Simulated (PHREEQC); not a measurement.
0.4 mol of Pyrite (FeS2) reacts with 1 kg of water holding 0.83 mmol/kgw KCl at 25 °C by the database's rate law, with log area -0.4 (m² per mol), exponents 0.67, 0.5 (O2) and -0.11 (H+). O2 is buffered at 0.21 atm. CO2 from the air is kept out. Only these solids could form: Goethite, Sylvite, Jarosite-K.

Base run: PHREEQC, ion-association model, phreeqc.dat. Each further column changes one thing. The table gives pH.

| time (s) | base | surface area ten times larger |
|---|---|---|
| 1000 | 6.43 | 5.53 |
| 1580 | 6.26 | 5.36 |
| 2510 | 6.08 | 5.17 |
| 6310 | 5.72 | 4.81 |
| 10000 | 5.54 | 4.63 |
| 15800 | 5.36 | 4.45 |
| 39800 | 5.00 | 4.09 |
| 63100 | 4.81 | 3.92 |
| 100000 | 4.63 | 3.74 |
| 158000 | 4.46 | 3.56 |
| 251000 | 4.27 | 3.38 |
| 631000 | 3.92 | 3.03 |
| 1000000 | 3.74 | 2.86 |
